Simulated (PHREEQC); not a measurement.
PHREEQC input (ion-association model, phreeqc.dat):

```
SOLUTION 1
  temp 25
  units mol/kgw
  pH 7 charge
  S(6) 0.0042
  Mg 0.0042
  C(4) 0.3
  N(-3) 0.3
END
```

Output (species under 1e-08 mol/kgw left out):

```
Initial solution 1.

-----------------------------Solution composition------------------------------

	Elements           Molality       Moles

	C(4)              3.000e-01   3.000e-01
	Mg                4.200e-03   4.200e-03
	N(-3)             3.000e-01   3.000e-01
	S(6)              4.200e-03   4.200e-03

----------------------------Description of solution----------------------------

                                       pH  =   7.748      Charge balance
                                       pe  =   4.000
    Specific Conductance (µS/cm,  25°C)  = 26597
                        Density (g/cm³)  =   1.00771
                               Volume (L)  =   1.01625
                        Activity of water  =   0.990
                 Ionic strength (mol/kgw)  =   3.044e-01
                       Mass of water (kg)  =   1.000e+00
                 Total alkalinity (eq/kg)  =   3.000e-01
                       Total CO2 (mol/kg)  =   3.000e-01
                       Temperature (°C)  =  25.00
                  Electrical balance (eq)  =   6.696e-16
 Percent error, 100*(Cat-|An|)/(Cat+|An|)  =   0.00
                               Iterations  =   8
                                  Total H  = 1.124967e+02
                                  Total O  = 5.641516e+01

----------------------------Distribution of species----------------------------

                                               Log       Log       Log    mole V
   Species          Molality    Activity  Molality  Activity     Gamma  cm³/mol

   OH-             8.327e-07   5.602e-07    -6.080    -6.252    -0.172     -3.29
   H+              2.288e-08   1.788e-08    -7.641    -7.748    -0.107      0.00
   H2O             5.551e+01   9.897e-01     1.744    -0.004     0.000     18.07
C(4)          3.000e-01
   HCO3-           2.878e-01   2.075e-01    -0.541    -0.683    -0.142     25.87
   CO2             7.857e-03   8.428e-03    -2.105    -2.074     0.030     34.43
   MgHCO3+         2.026e-03   1.392e-03    -2.693    -2.856    -0.163      5.75
   CO3-2           2.016e-03   5.440e-04    -2.696    -3.264    -0.569     -3.17
   MgCO3           2.775e-04   2.977e-04    -3.557    -3.526     0.030    -17.09
   (CO2)2          1.215e-06   1.304e-06    -5.915    -5.885     0.030     68.87
Mg            4.200e-03
   MgHCO3+         2.026e-03   1.392e-03    -2.693    -2.856    -0.163      5.75
   Mg+2            1.825e-03   5.734e-04    -2.739    -3.242    -0.503    -20.77
   MgCO3           2.775e-04   2.977e-04    -3.557    -3.526     0.030    -17.09
   MgSO4           7.092e-05   7.607e-05    -4.149    -4.119     0.030      5.84
   MgOH+           1.551e-07   1.152e-07    -6.809    -6.938    -0.129     (0)
N(-3)         3.000e-01
   NH4+            2.926e-01   1.873e-01    -0.534    -0.727    -0.194     18.31
   NH3             5.565e-03   5.969e-03    -2.255    -2.224     0.030     24.42
   NH4SO4-         1.862e-03   1.366e-03    -2.730    -2.865    -0.135     38.84
S(6)          4.200e-03
   SO4-2           2.267e-03   5.659e-04    -2.645    -3.247    -0.603     16.48
   NH4SO4-         1.862e-03   1.366e-03    -2.730    -2.865    -0.135     38.84
   MgSO4           7.092e-05   7.607e-05    -4.149    -4.119     0.030      5.84

------------------------------Saturation indices-------------------------------

  Phase               SI** log IAP   log K(298 K,   1 atm)

  CO2(g)           -0.61     -2.07   -1.47  CO2
  H2(g)           -23.54    -26.65   -3.10  H2
  H2O(g)           -1.51     -0.00    1.50  H2O
  NH3(g)           -4.02     -2.22    1.80  NH3
  O2(g)           -36.21    -39.10   -2.89  O2

**For a gas, SI = log10(fugacity). Fugacity = pressure * phi / 1 atm.
  For ideal gases, phi = 1.
```

Precipitation was switched off in this run. Carbamate, which ammonia and carbonate form, is missing from the database. Rows of some solids may be left out of the saturation table. The pe isn't typed and stays at its default of 4, so the indices of metals, sulfur and redox gases mean little.
